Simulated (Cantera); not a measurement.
Predominance diagram of Li at 1100 K against the partial pressures of O2 and H2O (log10, bar). Standard-state values (1 bar) from the NASA 1993 polynomials, evaluated with Cantera. Candidates: Li(l), LiH(l), LiOH(l), Li2O(s). Only these pure phases compete in this equilibrium. Not in the tables: the peroxide.

### Question
Which phase is stable at these pairs, and which metal-bearing vapour leads over it? (-8.6, -9.5); (-5.4, -0.3); (-5.4, -4.2); (-4.3, -13.4); (-9.7, -0.3); (-9.7, -1.6); (-12.9, -4.2)

### Answer
```
log p(O2)  log p(H2O)    phase  chief vapour  log p (bar)
---------  ----------  -------  ------------  -----------
-8.6             -9.5  Li2O(s)          LiOH         -8.5
-5.4             -0.3  LiOH(l)          LiOH         -4.0
-5.4             -4.2  Li2O(s)          LiOH         -5.9
-4.3            -13.4  Li2O(s)          LiOH        -10.5
-9.7             -0.3  LiOH(l)          LiOH         -4.0
-9.7             -1.6  Li2O(s)          LiOH         -4.6
-12.9            -4.2  Li2O(s)          LiOH         -5.9
```
